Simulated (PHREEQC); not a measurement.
PHREEQC input (ion-association model, wateq4f.dat):

```
SOLUTION 1
  temp 20
  units mol/kgw
  pH 7 charge
  N(-3) 0.018
  C(4) 3.2e-05
  Na 6.4e-05
END
```

Output:

```
Initial solution 1.

-----------------------------Solution composition------------------------------

	Elements           Molality       Moles

	C(4)              3.200e-05   3.200e-05
	N(-3)             1.800e-02   1.800e-02
	Na                6.400e-05   6.400e-05

----------------------------Description of solution----------------------------

                                       pH  =  10.908      Charge balance
                                       pe  =   4.000
                        Activity of water  =   1.000
                 Ionic strength (mol/kgw)  =   6.472e-04
                       Mass of water (kg)  =   1.000e+00
                 Total alkalinity (eq/kg)  =   1.806e-02
                       Total CO2 (mol/kg)  =   3.200e-05
                       Temperature (°C)  =  20.00
                  Electrical balance (eq)  =  -1.301e-18
 Percent error, 100*(Cat-|An|)/(Cat+|An|)  =  -0.00
                               Iterations  =   9
                                  Total H  = 1.110676e+02
                                  Total O  = 5.550688e+01

----------------------------Distribution of species----------------------------

                                               Log       Log       Log    mole V
   Species          Molality    Activity  Molality  Activity     Gamma  cm³/mol

   OH-             5.648e-04   5.488e-04    -3.248    -3.261    -0.013     (0)
   H+              1.271e-11   1.237e-11   -10.896   -10.908    -0.012      0.00
   H2O             5.551e+01   9.997e-01     1.744    -0.000     0.000     18.05
C(4)          3.200e-05
   CO3-2           2.519e-05   2.249e-05    -4.599    -4.648    -0.049     (0)
   HCO3-           6.793e-06   6.603e-06    -5.168    -5.180    -0.012     (0)
   NaCO3-          2.072e-08   2.014e-08    -7.684    -7.696    -0.012     (0)
   NaHCO3          2.308e-10   2.309e-10    -9.637    -9.637     0.000     (0)
   CO2             1.968e-10   1.968e-10    -9.706    -9.706     0.000     (0)
H(0)          2.278e-33
   H2              1.139e-33   1.139e-33   -32.944   -32.943     0.000     (0)
N(-3)         1.800e-02
   NH3             1.744e-02   1.744e-02    -1.758    -1.758     0.000     (0)
   NH4+            5.580e-04   5.422e-04    -3.253    -3.266    -0.012     (0)
Na            6.400e-05
   Na+             6.398e-05   6.218e-05    -4.194    -4.206    -0.012     (0)
   NaCO3-          2.072e-08   2.014e-08    -7.684    -7.696    -0.012     (0)
   NaHCO3          2.308e-10   2.309e-10    -9.637    -9.637     0.000     (0)
O(0)          1.467e-28
   O2              7.335e-29   7.336e-29   -28.135   -28.135     0.000     (0)

------------------------------Saturation indices-------------------------------

  Phase               SI** log IAP   log K(293 K,   1 atm)

  CO2(g)           -8.30     -9.71   -1.41  CO2
  H2(g)           -29.82    -32.94   -3.13  H2
  H2O(g)           -1.64     -0.00    1.64  H2O
  Nahcolite        -8.79     -9.39   -0.59  NaHCO3
  Natron          -11.55    -13.06   -1.51  Na2CO3:10H2O
  NH3(g)           -3.63     -1.76    1.87  NH3
  O2(g)           -25.28    -28.13   -2.85  O2
  Thermonatrite   -13.22    -13.06    0.16  Na2CO3:H2O
  Trona           -21.88    -22.45   -0.57  NaHCO3:Na2CO3:2H2O

**For a gas, SI = log10(fugacity). Fugacity = pressure * phi / 1 atm.
  For ideal gases, phi = 1.
```

Precipitation was switched off in this run. Rows of some solids may be left out of the saturation table. The pe isn't typed and stays at its default of 4, so the indices of metals, sulfur and redox gases mean little.
